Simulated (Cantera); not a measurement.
Dilute partial oxidation

An isothermal, constant-pressure homogeneous reactor starts with 0.905 % C₂H₆, 2.79 % O₂, 96.3 % N₂, equivalence ratio 1.1, at 1575 K and 0.533 atm.

Detailed kinetics in Cantera: GRI-Mech 3.0 (53 species, 325 reactions). The temperature is held fixed by assumption; the heat of reaction is taken as removed at once.

```tsv
t (s)	x C₂H₆	x O₂	x N₂O	x CH₂CO	x O
5.00e-5	0.00737	0.0276	2.70e-10	5.82e-6	9.66e-6
0.000121	0.00248	0.0249	2.07e-9	0.000237	3.25e-5
0.000292	4.20e-9	0.00804	1.76e-8	8.37e-6	0.00102
0.000707	<1e-12	0.00364	3.16e-8	<1e-12	0.00177
0.00171	<1e-12	0.00241	2.59e-8	<1e-12	0.00108
0.00414	<1e-12	0.00134	2.10e-8	<1e-12	0.000471
0.0100	<1e-12	0.000514	1.41e-8	<1e-12	0.000146
0.0242	<1e-12	0.000121	7.14e-9	<1e-12	3.09e-5
0.0585	<1e-12	1.84e-5	3.03e-9	<1e-12	4.54e-6
0.141	<1e-12	2.33e-6	1.94e-9	<1e-12	5.70e-7
0.342	<1e-12	2.94e-7	2.28e-9	<1e-12	7.14e-8
0.827	<1e-12	4.04e-8	2.31e-9	<1e-12	9.77e-9
2.00	<1e-12	7.99e-9	1.73e-9	<1e-12	1.98e-9
```
x: mole fraction; the columns are a selection and need not sum to one.

Equilibrium at this temperature and pressure: C₂H₆ <1e-12, O₂ 3.23e-9, N₂O 1.16e-11, CH₂CO <1e-12, O 8.33e-10 (gas phase only).
